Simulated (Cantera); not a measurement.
Cantera with NASA thermochemical tables; ideal gases at 1 bar, condensed phases pure. Values are per mole of reaction as written; species without (g) are pure solids or liquids, kept so even where they would boil at 1 bar. VN, VO: taken at fixed stoichiometry.

Question: Between 300 and 900 K, where is each reaction favourable under standard conditions?
- N2(g) + 4 VO → 2 VO2(g) + 2 VN
- 5 O(g) + 2 V → V2O5

Answer: 
- N2(g) + 4 VO → 2 VO2(g) + 2 VN: ΔG° is 750 kJ at 300 K and 614 kJ at 900 K; it stays positive (K < 1). ΔH° is 800 kJ and ΔS° 207 J/K at 900 K.
- 5 O(g) + 2 V → V2O5: ΔG° is -2577 kJ at 300 K and -2135 kJ at 900 K; it stays negative (K > 1). ΔH° is -2794 kJ and ΔS° -733 J/K at 900 K.
